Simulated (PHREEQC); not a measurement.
Dissolve 3.5 mol KOH, 0.0077 mol Na2B4O7 and 0.96 mol NaCl per kg of water at 25 °C. Closed to the air; pH follows from the charge balance.

The numbers come from PHREEQC with the Pitzer model, pitzer.dat.

| quantity | before | after |
|---|---|---|
| pH | 14.86 | 14.87 |
| ionic strength (mol/kgw) | 4.47 | 3.52 |
| B(OH)3 (mol/kgw) | 1.37e-7 | 1.72e-7 |
| SI of NaBO2:4H2O (NaBO2:4H2O) | -2.52 | -4.23 |
| SI of Boric_acid,s (B(OH)3) | -7.27 | -7.16 |

Task: Name the change that produced these shifts.
A. KOH left out
B. NaCl replaced by NaHCO3 at the same molality
C. Na2B4O7 from 0.0077 to 0.00154 mol/kgw
D. NaCl left out
E. diluted 10-fold with water

Result: D, NaCl left out

This is a speciation only: nothing precipitates in the calculation. In brines, pH and single-ion activities rest on the MacInnes convention.
